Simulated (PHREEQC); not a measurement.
PHREEQC input (ion-association model, wateq4f.dat):

```
SOLUTION_SPECIES
  PO4-3 + 3H+ = H3PO4  # constants of phreeqc.dat
    -log_k 21.721
    -delta_h -10.1 kJ
SOLUTION 1
  temp 20
  units mmol/kgw
  pH 7 charge
  Na 14
  Si 1.2
  P 0.96
  K 2.88
END
```

Output (species under 1e-08 mol/kgw left out):

```
Initial solution 1.

-----------------------------Solution composition------------------------------

	Elements           Molality       Moles

	K                 2.880e-03   2.880e-03
	Na                1.400e-02   1.400e-02
	P                 9.600e-04   9.600e-04
	Si                1.200e-03   1.200e-03

----------------------------Description of solution----------------------------

                                       pH  =  12.225      Charge balance
                                       pe  =   4.000
                        Activity of water  =   0.999
                 Ionic strength (mol/kgw)  =   1.903e-02
                       Mass of water (kg)  =   1.000e+00
                 Total alkalinity (eq/kg)  =   1.592e-02
                       Temperature (°C)  =  20.00
                  Electrical balance (eq)  =   1.843e-17
 Percent error, 100*(Cat-|An|)/(Cat+|An|)  =   0.00
                               Iterations  =  11
                                  Total H  = 1.110294e+02
                                  Total O  = 5.552795e+01

----------------------------Distribution of species----------------------------

                                               Log       Log       Log    mole V
   Species          Molality    Activity  Molality  Activity     Gamma  cm³/mol

   OH-             1.310e-02   1.140e-02    -1.883    -1.943    -0.060     (0)
   H2O             5.551e+01   9.995e-01     1.744    -0.000     0.000     18.05
K             2.880e-03
   K+              2.879e-03   2.507e-03    -2.541    -2.601    -0.060     (0)
   KHPO4-          1.353e-06   1.189e-06    -5.869    -5.925    -0.056     (0)
Na            1.400e-02
   Na+             1.399e-02   1.225e-02    -1.854    -1.912    -0.058     (0)
   NaHPO4-         6.612e-06   5.811e-06    -5.180    -5.236    -0.056     (0)
P             9.600e-04
   PO4-3           5.412e-04   1.664e-04    -3.267    -3.779    -0.512     (0)
   HPO4-2          4.108e-04   2.432e-04    -3.386    -3.614    -0.228     (0)
   NaHPO4-         6.612e-06   5.811e-06    -5.180    -5.236    -0.056     (0)
   KHPO4-          1.353e-06   1.189e-06    -5.869    -5.925    -0.056     (0)
Si            1.200e-03
   H3SiO4-         1.068e-03   9.320e-04    -2.971    -3.031    -0.059     (0)
   H2SiO4-2        1.277e-04   7.616e-05    -3.894    -4.118    -0.224     (0)
   H4SiO4          4.483e-06   4.503e-06    -5.348    -5.346     0.002     (0)

------------------------------Saturation indices-------------------------------

  Phase               SI** log IAP   log K(293 K,   1 atm)

  Chalcedony       -1.74     -5.35   -3.61  SiO2
  Cristobalite     -1.69     -5.35   -3.66  SiO2
  H2(g)           -32.45    -35.58   -3.13  H2
  H2O(g)           -1.64     -0.00    1.64  H2O
  O2(g)           -20.01    -22.86   -2.85  O2
  Quartz           -1.29     -5.35   -4.06  SiO2
  Silicagel        -2.27     -5.35   -3.07  SiO2
  SiO2(a)          -2.59     -5.35   -2.75  SiO2

**For a gas, SI = log10(fugacity). Fugacity = pressure * phi / 1 atm.
  For ideal gases, phi = 1.
```

Precipitation was switched off in this run. Species that the database lacks are ignored. H3PO4, which wateq4f.dat lacks, is added to it with the constant of phreeqc.dat. Rows of some solids may be left out of the saturation table. The pe isn't typed and stays at its default of 4, so the indices of metals, sulfur and redox gases mean little.
